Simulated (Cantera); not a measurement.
A perfectly stirred reactor is fed with C₂H₆ : O₂ : N₂ = 0.015 : 0.0086 : 1 (molar parts), at 1.01 bar; it is held at 1173 K, and followed from long to short residence time.

Computed with Cantera and GRI-Mech 3.0 (53 species, 325 reactions). GRI-Mech 3.0 stops at C3 and has no aromatics, soot or wall deposition, so with more carbon than oxygen in the feed, carbon stays in small species such as C2H2 where larger ones or solid carbon would form.

Task: Predict: x(C₂H₆) at τ = 20.0 s; x(O₂) at τ = 20.0 s; x(H) at τ = 20.0 s; x(C₂H₆) at τ = 50.0 ms; x(O₂) at τ = 50.0 ms; x(HCO) at τ = 50.0 ms; x(H) at τ = 50.0 ms; x(H₂O₂) at τ = 50.0 ms.

Result: 
- x(C₂H₆) at τ = 20.0 s = 7.52e-5
- x(O₂) at τ = 20.0 s = 9.71e-5
- x(H) at τ = 20.0 s = 3.95e-7
- x(C₂H₆) at τ = 50.0 ms = 0.00219
- x(O₂) at τ = 50.0 ms = 0.00222
- x(HCO) at τ = 50.0 ms = 6.05e-8
- x(H) at τ = 50.0 ms = 3.40e-6
- x(H₂O₂) at τ = 50.0 ms = 2.19e-7
